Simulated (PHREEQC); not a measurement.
Part of a PHREEQC output (ion-association model, wateq4f.dat) (species under 1e-09 mol/kgw left out):

```
Initial solution 1.

-----------------------------Solution composition------------------------------

	Elements           Molality       Moles

	Ca                8.800e-05   8.800e-05
	Cl                1.760e-04   1.760e-04
	F                 9.700e-05   9.700e-05
	Fe(2)             8.900e-03   8.900e-03
	Na                5.297e-03   5.297e-03
	S(6)              1.150e-02   1.150e-02

----------------------------Description of solution----------------------------

                                       pH  =   6.079      Charge balance
                                       pe  =   4.000
                        Activity of water  =   1.000
                 Ionic strength (mol/kgw)  =   3.280e-02
                       Mass of water (kg)  =   1.000e+00
                 Total alkalinity (eq/kg)  =   7.330e-15
                       Temperature (°C)  =  25.00
                  Electrical balance (eq)  =   8.513e-13
 Percent error, 100*(Cat-|An|)/(Cat+|An|)  =   0.00
                               Iterations  =   4
                                  Total H  = 1.110124e+02
                                  Total O  = 5.555222e+01

----------------------------Distribution of species----------------------------

                                               Log       Log       Log    mole V
   Species          Molality    Activity  Molality  Activity     Gamma  cm³/mol

   H+              9.575e-07   8.337e-07    -6.019    -6.079    -0.060      0.00
   OH-             1.431e-08   1.200e-08    -7.844    -7.921    -0.076     (0)
   H2O             5.551e+01   9.996e-01     1.744    -0.000     0.000     18.07
Ca            8.800e-05
   Ca+2            5.990e-05   3.148e-05    -4.223    -4.502    -0.279     (0)
   CaSO4           2.808e-05   2.829e-05    -4.552    -4.548     0.003     (0)
   CaF+            2.526e-08   2.152e-08    -7.598    -7.667    -0.070     (0)
Cl            1.760e-04
   Cl-             1.752e-04   1.471e-04    -3.756    -3.832    -0.076     (0)
   FeCl+           7.978e-07   6.772e-07    -6.098    -6.169    -0.071     (0)
F             9.700e-05
   F-              9.358e-05   7.848e-05    -4.029    -4.105    -0.076     (0)
   FeF+            3.098e-06   2.617e-06    -5.509    -5.582    -0.073     (0)
   NaF             1.966e-07   1.981e-07    -6.706    -6.703     0.003     (0)
   HF              9.738e-08   9.812e-08    -7.012    -7.008     0.003     (0)
   CaF+            2.526e-08   2.152e-08    -7.598    -7.667    -0.070     (0)
Fe(2)         8.900e-03
   Fe+2            6.243e-03   3.335e-03    -2.205    -2.477    -0.272     (0)
   FeSO4           2.651e-03   2.671e-03    -2.577    -2.573     0.003     (0)
   FeF+            3.098e-06   2.617e-06    -5.509    -5.582    -0.073     (0)
   FeOH+           1.490e-06   1.265e-06    -5.827    -5.898    -0.071     (0)
   FeCl+           7.978e-07   6.772e-07    -6.098    -6.169    -0.071     (0)
   FeHSO4+         1.733e-08   1.464e-08    -7.761    -7.834    -0.073     (0)
Na            5.297e-03
   Na+             5.180e-03   4.387e-03    -2.286    -2.358    -0.072     (0)
   NaSO4-          1.163e-04   9.905e-05    -3.934    -4.004    -0.070     (0)
   NaF             1.966e-07   1.981e-07    -6.706    -6.703     0.003     (0)
S(6)          1.150e-02
   SO4-2           8.704e-03   4.504e-03    -2.060    -2.346    -0.286     (0)
   FeSO4           2.651e-03   2.671e-03    -2.577    -2.573     0.003     (0)
   NaSO4-          1.163e-04   9.905e-05    -3.934    -4.004    -0.070     (0)
   CaSO4           2.808e-05   2.829e-05    -4.552    -4.548     0.003     (0)
   HSO4-           4.318e-07   3.651e-07    -6.365    -6.438    -0.073     (0)
   FeHSO4+         1.733e-08   1.464e-08    -7.761    -7.834    -0.073     (0)

------------------------------Saturation indices-------------------------------

  Phase               SI** log IAP   log K(298 K,   1 atm)

  Fluorite         -2.11    -12.71  -10.60  CaF2
  Gypsum           -2.27     -6.85   -4.58  CaSO4:2H2O
  H2(g)           -20.16    -23.31   -3.15  H2
  H2O(g)           -1.51     -0.00    1.51  H2O
  Halite           -7.77     -6.19    1.58  NaCl
  Melanterite      -2.62     -4.82   -2.21  FeSO4:7H2O
  Mirabilite       -5.95     -7.06   -1.11  Na2SO4:10H2O
  O2(g)           -42.87    -45.76   -2.89  O2
  Portlandite     -15.14      7.66   22.80  Ca(OH)2
  Thenardite       -6.88     -7.06   -0.18  Na2SO4

**For a gas, SI = log10(fugacity). Fugacity = pressure * phi / 1 atm.
  For ideal gases, phi = 1.
```

Problem. What share of the Fe does its main species hold, and what mean charge does dissolved Fe carry?

Solution. Fe+2 holds 70 % of the Fe; over all its species the charge per Fe is 1.40.

No solid was allowed to form. Fluoro complexes past AlF4- and FeF3 are missing from the database. Rows of some solids may be left out of the saturation table. The pe isn't typed and stays at its default of 4, so the indices of metals, sulfur and redox gases mean little.
